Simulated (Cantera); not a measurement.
A closed system holds: 1 mol acetone, 0.95 mol O₂, 97 mol H₂, held at 2798.15 K and 18.0 bar.

Equilibrium computed with Cantera from the NASA thermochemical tables; the gas is ideal and each condensed phase is pure. Candidate condensed phases: C, C₆H₆, C₇H₈, C₈H₁₈, H₂O; 110 gas species. The feed counts by its element totals alone. Kinetics and transport are ignored.

Base state: H₂ 0.953, CO 0.0279, H 0.0187, C₂H₂ (acetylene) 0.000386, CH₄ 0.000177, CH₃ 5.82e-5, H₂O 5.47e-5 (mole fractions); condensed: gas only.

What changes in the equilibrium state with this change: temperature from 2798.15 K to 2998 K?


```json
[
 {"species": "H₂", "before": "0.953", "after": "0.936"},
 {"species": "H", "before": "0.0187", "after": "0.0358"},
 {"species": "CO", "before": "0.0279", "after": "0.0276"},
 {"species": "CH₄", "before": "0.000177", "after": "0.000104"},
 {"species": "H₂O", "before": "5.47e-5", "after": "4.88e-5"},
 {"species": "CH₃", "before": "5.82e-5", "after": "6.28e-5"},
 {"species": "C₂H₂ (acetylene)", "before": "0.000386", "after": "0.000410"}
]
```
